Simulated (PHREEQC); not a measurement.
H2SO4 is added in steps, without added water, to 1 kg of water holding 0.0072 mol/kgw CdSO4, 0.0023 mol/kgw KCl and 0.00092 mol/kgw FeSO4, at 25 °C. The system is closed to oxygen. CO2 from the air is kept out. Solids allowed: Cd(OH)2, CdOHCl, Melanterite. Others were left out.

Base run: PHREEQC, ion-association model, wateq4f.dat. Each further column changes one thing. The table gives HSO4- (mol/kgw).

| H2SO4 added (mol) | base | diluted 10-fold with water | KCl from 0.0023 to 0.0115 mol/kgw | FeSO4 from 0.00092 to 0.00138 mol/kgw | no solid may form |
|---|---|---|---|---|---|
| 0 | 2.11e-7 | 1.58e-8 | 2.77e-7 | 2.31e-7 | 2.11e-7 |
| 0.0008063 | 0.000388 | 0.000143 | 0.000388 | 0.000399 | 0.000388 |
| 0.001344 | 0.000662 | 0.000288 | [?] | 0.000678 | 0.000662 |
| 0.00215 | 0.00109 | 0.000561 | 0.00109 | 0.00112 | 0.00109 |
| 0.002956 | 0.00154 | 0.000885 | 0.00154 | [?] | 0.00154 |
| 0.003494 | 0.00185 | 0.00112 | [?] | 0.00189 | 0.00185 |
| 0.0043 | 0.00233 | 0.00151 | 0.00232 | [?] | 0.00233 |
| 0.005106 | 0.00282 | 0.00192 | 0.00281 | 0.00287 | 0.00282 |
| 0.005644 | 0.00315 | [?] | [?] | 0.00320 | 0.00315 |
| 0.00645 | 0.00367 | 0.00266 | 0.00365 | 0.00372 | 0.00367 |
| 0.007256 | 0.00419 | 0.00313 | 0.00417 | 0.00425 | 0.00419 |
| 0.007794 | 0.00455 | 0.00345 | 0.00452 | [?] | 0.00455 |
| 0.0086 | 0.00509 | 0.00395 | 0.00506 | 0.00515 | 0.00509 |

### Question
Fill in the missing entries.

### Answer

- 0.001344, KCl from 0.0023 to 0.0115 mol/kgw: 0.000661
- 0.002956, FeSO4 from 0.00092 to 0.00138 mol/kgw: 0.00157
- 0.003494, KCl from 0.0023 to 0.0115 mol/kgw: 0.00184
- 0.0043, FeSO4 from 0.00092 to 0.00138 mol/kgw: 0.00237
- 0.005644, diluted 10-fold with water: 0.00221
- 0.005644, KCl from 0.0023 to 0.0115 mol/kgw: 0.00314
- 0.007794, FeSO4 from 0.00092 to 0.00138 mol/kgw: 0.00461
